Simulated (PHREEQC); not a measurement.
PHREEQC input (Pitzer model, pitzer.dat):

```
SOLUTION 1
  temp 23
  units mol/kgw
  pH 7 charge
  Cl 4.498
  K 4.2
  Sr 0.062
  Mg 0.087
END
```

Output:

```
Initial solution 1.

-----------------------------Solution composition------------------------------

	Elements           Molality       Moles

	Cl                4.498e+00   4.498e+00
	K                 4.200e+00   4.200e+00
	Mg                8.700e-02   8.700e-02
	Sr                6.200e-02   6.200e-02

----------------------------Description of solution----------------------------

                                       pH  =   6.394      Charge balance
                                       pe  =   4.000
    Specific Conductance (µS/cm,  23°C)  = 237812
                        Density (g/cm³)  =   1.17020
                               Volume (L)  =   1.13761
                        Activity of water  =   0.853
                 Ionic strength (mol/kgw)  =   4.647e+00
                       Mass of water (kg)  =   1.000e+00
                 Total alkalinity (eq/kg)  =   2.173e-15
                       Temperature (°C)  =  23.00
                  Electrical balance (eq)  =   3.220e-13
 Percent error, 100*(Cat-|An|)/(Cat+|An|)  =   0.00
                               Iterations  =   8
                         Gamma iterations  =   4
                      Osmotic coefficient  =   0.99446
                         Density of water  =   0.99754
                                  Total H  = 1.110124e+02
                                  Total O  = 5.550622e+01

----------------------------Distribution of species----------------------------

                                                    MacInnes  MacInnes
                                MacInnes       Log       Log       Log    mole V
   Species          Molality    Activity  Molality  Activity     Gamma  cm³/mol

   H+              2.166e-07   4.035e-07    -6.664    -6.394     0.270      0.00
   OH-             2.643e-08   1.835e-08    -7.578    -7.736    -0.158      2.84
   H2O             5.551e+01   8.534e-01     1.744    -0.069     0.000     18.06
Cl            4.498e+00
   Cl-             4.498e+00   2.627e+00     0.653     0.419    -0.234     19.82
K             4.200e+00
   K+              4.200e+00   2.513e+00     0.623     0.400    -0.223     11.51
Mg            8.700e-02
   Mg+2            8.700e-02   4.171e-02    -1.060    -1.380    -0.319    -18.33
   MgOH+           1.901e-07   1.149e-07    -6.721    -6.940    -0.219     (0)
Sr            6.200e-02
   Sr+2            6.200e-02   2.237e-02    -1.208    -1.650    -0.443    -12.38

------------------------------Saturation indices-------------------------------

  Phase               SI** log IAP   log K(296 K,   1 atm)

  Bischofite       -5.57     -0.95    4.62  MgCl2:6H2O
  Brucite          -5.95    -16.85  -10.90  Mg(OH)2
  Carnallite       -4.55     -0.13    4.42  KMgCl3:6H2O
  H2O(g)           -1.62     -0.07    1.55  H2O
  MgCl2_2H2O      -15.40     -0.68   14.72  MgCl2:2H2O
  MgCl2_4H2O       -7.83     -0.82    7.02  MgCl2:4H2O
  Sylvite          -0.06      0.82    0.88  KCl

**For a gas, SI = log10(fugacity). Fugacity = pressure * phi / 1 atm.
  For ideal gases, phi = 1.
```

Precipitation was switched off in this run. Complexes and solids missing from the database can't appear. Rows of some solids may be left out of the saturation table. The pe isn't typed and stays at its default of 4, so the indices of metals, sulfur and redox gases mean little.
